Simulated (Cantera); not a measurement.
Input: 1 mol CuO, 7.7 mol C, 3.9 mol N2, 8.4 mol CO, at 54000 Pa.

Method: chemical equilibrium by Gibbs-energy minimisation in Cantera with the NASA 1993 tables (ideal gas, pure condensed phases). Candidate condensed phases: C, Cu, CuO, Cu2O; 27 gas species. The numbers say what is thermodynamically allowed, not how fast it happens.

**Question.** Which condensed phases are stable at each of these points (T (°C)): 1100, 1300, 1500, 1700, 1900, 2100, 2300?

**Answer.** 
| T (°C) | condensed phases | Cu condensed (%) |
|---|---|---|
| 1100 | C(graphite) + Cu(l) | 100.0 |
| 1300 | C(graphite) + Cu(l) | 99.9 |
| 1500 | C(graphite) + Cu(l) | 99.0 |
| 1700 | C(graphite) + Cu(l) | 91.7 |
| 1900 | C(graphite) + Cu(l) | 51.3 |
| 2100 | C(graphite) | 0.0 |
| 2300 | C(graphite) | 0.0 |

From 1100 °C to 1900 °C the condensed part is C(graphite) + Cu(l). From 2100 °C to 2300 °C the condensed part is C(graphite).
